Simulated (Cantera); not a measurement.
An isothermal, constant-pressure homogeneous reactor starts with 57.1 % CH₄, 37.1 % CO₂, 5.60 % H₂, 0.149 % N₂, at 2150 K and 0.133 bar.

Detailed kinetics in Cantera: GRI-Mech 3.0 (53 species, 325 reactions).

x: mole fraction; the columns are a selection and need not sum to one.

```json
[
 {"t (s)": "7.00e-5", "x CH₄": "0.448", "x CO₂": "0.347", "x H₂": "0.132", "x HO₂": "2.92e-11", "x CH₂CO": "1.02e-6"},
 {"t (s)": "0.000195", "x CH₄": "0.198", "x CO₂": "0.262", "x H₂": "0.350", "x HO₂": "7.24e-11", "x CH₂CO": "3.88e-5"},
 {"t (s)": "0.000545", "x CH₄": "0.0654", "x CO₂": "0.162", "x H₂": "0.435", "x HO₂": "1.25e-10", "x CH₂CO": "0.000121"},
 {"t (s)": "0.00152", "x CH₄": "0.0160", "x CO₂": "0.0561", "x H₂": "0.411", "x HO₂": "1.45e-10", "x CH₂CO": "0.000208"},
 {"t (s)": "0.00424", "x CH₄": "0.00792", "x CO₂": "0.0172", "x H₂": "0.431", "x HO₂": "8.98e-11", "x CH₂CO": "0.000152"},
 {"t (s)": "0.0118", "x CH₄": "___", "x CO₂": "___", "x H₂": "___", "x HO₂": "2.34e-11", "x CH₂CO": "___"},
 {"t (s)": "0.0330", "x CH₄": "0.00238", "x CO₂": "0.00230", "x H₂": "0.541", "x HO₂": "1.73e-12", "x CH₂CO": "1.03e-5"},
 {"t (s)": "0.0921", "x CH₄": "0.000508", "x CO₂": "9.43e-5", "x H₂": "0.558", "x HO₂": "<1e-12", "x CH₂CO": "5.68e-7"},
 {"t (s)": "0.257", "x CH₄": "8.77e-5", "x CO₂": "5.46e-8", "x H₂": "0.559", "x HO₂": "<1e-12", "x CH₂CO": "4.24e-8"},
 {"t (s)": "0.717", "x CH₄": "8.34e-5", "x CO₂": "3.69e-8", "x H₂": "0.559", "x HO₂": "<1e-12", "x CH₂CO": "4.03e-8"},
 {"t (s)": "2.00", "x CH₄": "8.34e-5", "x CO₂": "3.69e-8", "x H₂": "0.559", "x HO₂": "<1e-12", "x CH₂CO": "4.03e-8"}
]
```

**Question.** Fill in the missing entries.

**Answer.** 
- 0.0118, x CH₄: 0.00525
- 0.0118, x CO₂: 0.00881
- 0.0118, x H₂: 0.493
- 0.0118, x CH₂CO: 5.45e-5
